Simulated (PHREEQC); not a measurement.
Part of a PHREEQC output (ion-association model, wateq4f.dat) (species under 1e-09 mol/kgw left out):

```
Initial solution 1.

-----------------------------Solution composition------------------------------

	Elements           Molality       Moles

	Al                3.540e-03   3.540e-03
	Ca                1.753e-02   1.753e-02
	Cl                7.884e-03   7.884e-03
	F                 1.201e-05   1.201e-05
	K                 1.368e-03   1.368e-03
	Li                3.477e-04   3.477e-04
	Mg                9.387e-03   9.387e-03
	Mn(2)             1.706e-05   1.706e-05
	Na                1.872e-02   1.872e-02
	S(6)              3.736e-02   3.736e-02
	Zn                4.137e-04   4.137e-04

----------------------------Description of solution----------------------------

                                       pH  =   3.270
                                       pe  =  12.000
                        Activity of water  =   0.999
                 Ionic strength (mol/kgw)  =   7.995e-02
                       Mass of water (kg)  =   1.000e+00
                 Total alkalinity (eq/kg)  =  -2.581e-03
                       Temperature (°C)  =  85.00
                  Electrical balance (eq)  =   5.716e-03
 Percent error, 100*(Cat-|An|)/(Cat+|An|)  =   5.92
                               Iterations  =  10
                                  Total H  = 1.110153e+02
                                  Total O  = 5.565580e+01

----------------------------Distribution of species----------------------------

                                               Log       Log       Log    mole V
   Species          Molality    Activity  Molality  Activity     Gamma  cm³/mol

   H+              6.572e-04   5.370e-04    -3.182    -3.270    -0.088      0.00
   H2O             5.551e+01   9.987e-01     1.744    -0.001     0.000     18.60
Al            3.540e-03
   AlSO4+          2.493e-03   1.917e-03    -2.603    -2.717    -0.114     (0)
   Al(SO4)2-       6.075e-04   4.671e-04    -3.216    -3.331    -0.114     (0)
   Al+3            3.197e-04   5.191e-05    -3.495    -4.285    -0.789     (0)
   AlOH+2          8.357e-05   3.100e-05    -4.078    -4.509    -0.431     (0)
   Al(OH)2+        2.346e-05   1.831e-05    -4.630    -4.737    -0.108     (0)
   AlF+2           1.194e-05   4.429e-06    -4.923    -5.354    -0.431     (0)
   AlHSO4+2        6.433e-07   2.261e-07    -6.192    -6.646    -0.454     (0)
   Al(OH)3         9.285e-08   9.458e-08    -7.032    -7.024     0.008     (0)
   AlF2+           2.332e-08   1.820e-08    -7.632    -7.740    -0.108     (0)
   Al(OH)4-        2.157e-09   1.659e-09    -8.666    -8.780    -0.114     (0)
Ca            1.753e-02
   Ca+2            1.019e-02   3.799e-03    -1.992    -2.420    -0.429     (0)
   CaSO4           7.251e-03   7.386e-03    -2.140    -2.132     0.008     (0)
   CaHSO4+         8.958e-05   6.897e-05    -4.048    -4.161    -0.114     (0)
Cl            7.884e-03
   Cl-             7.868e-03   5.952e-03    -2.104    -2.225    -0.121     (0)
   ZnCl+           1.556e-05   1.185e-05    -4.808    -4.926    -0.118     (0)
   MnCl+           9.881e-08   7.662e-08    -7.005    -7.116    -0.110     (0)
   ZnCl2           8.866e-08   9.030e-08    -7.052    -7.044     0.008     (0)
   ZnCl3-          1.068e-09   8.139e-10    -8.971    -9.089    -0.118     (0)
F             1.201e-05
   AlF+2           1.194e-05   4.429e-06    -4.923    -5.354    -0.431     (0)
   AlF2+           2.332e-08   1.820e-08    -7.632    -7.740    -0.108     (0)
   HF              1.646e-08   1.677e-08    -7.783    -7.775     0.008     (0)
   F-              8.380e-09   6.322e-09    -8.077    -8.199    -0.122     (0)
   MgF+            1.643e-09   1.263e-09    -8.784    -8.899    -0.114     (0)
K             1.368e-03
   K+              1.244e-03   9.412e-04    -2.905    -3.026    -0.121     (0)
   KSO4-           1.238e-04   9.662e-05    -3.907    -4.015    -0.108     (0)
Li            3.477e-04
   Li+             3.386e-04   2.666e-04    -3.470    -3.574    -0.104     (0)
   LiSO4-          9.173e-06   7.113e-06    -5.037    -5.148    -0.110     (0)
Mg            9.387e-03
   MgSO4           6.229e-03   6.344e-03    -2.206    -2.198     0.008     (0)
   Mg+2            3.159e-03   1.223e-03    -2.500    -2.912    -0.412     (0)
   MgF+            1.643e-09   1.263e-09    -8.784    -8.899    -0.114     (0)
Mn(2)         1.706e-05
   MnSO4           8.742e-06   8.905e-06    -5.058    -5.050     0.008     (0)
   Mn+2            8.215e-06   3.160e-06    -5.085    -5.500    -0.415     (0)
   MnCl+           9.881e-08   7.662e-08    -7.005    -7.116    -0.110     (0)
Na            1.872e-02
   Na+             1.797e-02   1.388e-02    -1.745    -1.858    -0.112     (0)
   NaSO4-          7.478e-04   5.836e-04    -3.126    -3.234    -0.108     (0)
O(0)          6.973e-09
   O2              3.486e-09   3.551e-09    -8.458    -8.450     0.008     (0)
S(6)          3.736e-02
   SO4-2           1.703e-02   6.111e-03    -1.769    -2.214    -0.445     (0)
   CaSO4           7.251e-03   7.386e-03    -2.140    -2.132     0.008     (0)
   MgSO4           6.229e-03   6.344e-03    -2.206    -2.198     0.008     (0)
   AlSO4+          2.493e-03   1.917e-03    -2.603    -2.717    -0.114     (0)
   HSO4-           1.964e-03   1.510e-03    -2.707    -2.821    -0.114     (0)
   NaSO4-          7.478e-04   5.836e-04    -3.126    -3.234    -0.108     (0)
   Al(SO4)2-       6.075e-04   4.671e-04    -3.216    -3.331    -0.114     (0)
   ZnSO4           1.689e-04   1.721e-04    -3.772    -3.764     0.008     (0)
   KSO4-           1.238e-04   9.662e-05    -3.907    -4.015    -0.108     (0)
   CaHSO4+         8.958e-05   6.897e-05    -4.048    -4.161    -0.114     (0)
   Zn(SO4)2-2      1.656e-05   5.819e-06    -4.781    -5.235    -0.454     (0)
   LiSO4-          9.173e-06   7.113e-06    -5.037    -5.148    -0.110     (0)
   MnSO4           8.742e-06   8.905e-06    -5.058    -5.050     0.008     (0)
   AlHSO4+2        6.433e-07   2.261e-07    -6.192    -6.646    -0.454     (0)
Zn            4.137e-04
   Zn+2            2.126e-04   8.176e-05    -3.672    -4.087    -0.415     (0)
   ZnSO4           1.689e-04   1.721e-04    -3.772    -3.764     0.008     (0)
   Zn(SO4)2-2      1.656e-05   5.819e-06    -4.781    -5.235    -0.454     (0)
   ZnCl+           1.556e-05   1.185e-05    -4.808    -4.926    -0.118     (0)
   ZnCl2           8.866e-08   9.030e-08    -7.052    -7.044     0.008     (0)
   ZnOH+           9.572e-09   7.369e-09    -8.019    -8.133    -0.114     (0)
   ZnCl3-          1.068e-09   8.139e-10    -8.971    -9.089    -0.118     (0)

------------------------------Saturation indices-------------------------------

  Phase               SI** log IAP   log K(358 K,   1 atm)

  Al(OH)3(a)       -2.02      5.52    7.55  Al(OH)3
  AlumK            -7.46    -11.75   -4.28  KAl(SO4)2:12H2O
  Alunite           6.88     -0.69   -7.57  KAl3(SO4)2(OH)6
  Basaluminite     -9.36     13.34   22.70  Al4(OH)10SO4
  Bianchite        -4.52     -6.30   -1.78  ZnSO4:6H2O
  Birnessite      -12.02     31.58   43.60  MnO2
  Boehmite          0.40      5.52    5.12  AlOOH
  Brucite          -9.89      3.63   13.51  Mg(OH)2
  Diaspore          1.68      5.52    3.85  AlOOH
  Epsomite         -3.34     -5.13   -1.79  MgSO4:7H2O
  Fluorite         -8.62    -18.82  -10.20  CaF2
  Gibbsite          0.21      5.52    5.31  Al(OH)3
  Goslarite        -4.75     -6.31   -1.55  ZnSO4:7H2O
  Gypsum            0.13     -4.64   -4.77  CaSO4:2H2O
  H2(g)           -30.54    -33.91   -3.37  H2
  H2O(g)           -0.22     -0.00    0.22  H2O
  Halite           -5.78     -4.08    1.69  NaCl
  Hausmannite     -15.02     33.66   48.67  Mn3O4
  Jurbanite         0.00     -3.23   -3.23  AlOHSO4
  Manganite        -9.03     16.31   25.34  MnOOH
  Mirabilite       -7.15     -5.93    1.22  Na2SO4:10H2O
  MnCl2:4H2O      -14.80     -9.95    4.84  MnCl2:4H2O
  MnSO4            -8.48     -7.71    0.77  MnSO4
  Nsutite         -10.99     31.58   42.56  MnO2
  O2(g)            -5.34     -8.45   -3.11  O2
  Portlandite     -14.87      4.12   18.99  Ca(OH)2
  Pyrochroite     -14.16      1.04   15.20  Mn(OH)2
  Pyrolusite       -1.81     31.58   33.38  MnO2
  Thenardite       -5.68     -5.93   -0.25  Na2SO4
  Zincite(c)       -6.00      2.45    8.46  ZnO
  Zincosite        -6.95     -6.30    0.65  ZnSO4
  Zn(OH)2-a       -10.00      2.45   12.45  Zn(OH)2
  Zn(OH)2-b        -9.30      2.45   11.75  Zn(OH)2
  Zn(OH)2-c        -9.75      2.45   12.20  Zn(OH)2
  Zn(OH)2-e        -9.05      2.45   11.50  Zn(OH)2
  Zn(OH)2-g        -9.26      2.45   11.71  Zn(OH)2
  Zn2(OH)2SO4     -11.35     -3.85    7.50  Zn2(OH)2SO4
  Zn2(OH)3Cl      -15.79     -0.59   15.20  Zn2(OH)3Cl
  Zn3O(SO4)2      -21.56    -10.15   11.41  ZnO:2ZnSO4
  Zn4(OH)6SO4     -27.35      1.05   28.40  Zn4(OH)6SO4
  Zn5(OH)8Cl2     -37.23      1.27   38.50  Zn5(OH)8Cl2
  ZnCl2           -13.42     -8.54    4.88  ZnCl2
  ZnF2            -17.36    -20.49   -3.13  ZnF2
  ZnMetal         -49.33    -28.09   21.24  Zn
  ZnO(a)           -8.86      2.45   11.31  ZnO
  ZnSO4:H2O        -4.43     -6.30   -1.88  ZnSO4:H2O

**For a gas, SI = log10(fugacity). Fugacity = pressure * phi / 1 atm.
  For ideal gases, phi = 1.
```

**Question.** What share of the Mg does its main species hold, and what mean charge does dissolved Mg carry?

**Answer.** MgSO4 holds 66 % of the Mg; over all its species the charge per Mg is 0.67.

Precipitation was switched off in this run. Examples of supersaturated solids here: Gypsum, Boehmite (slow to form). Others may be too. Constants without temperature data keep their 25 °C values here. Fluoro complexes past AlF4- and FeF3 are missing from the database. Rows of some solids may be left out of the saturation table. Solids whose constants lack an enthalpy keep their 25 °C log K in the table.
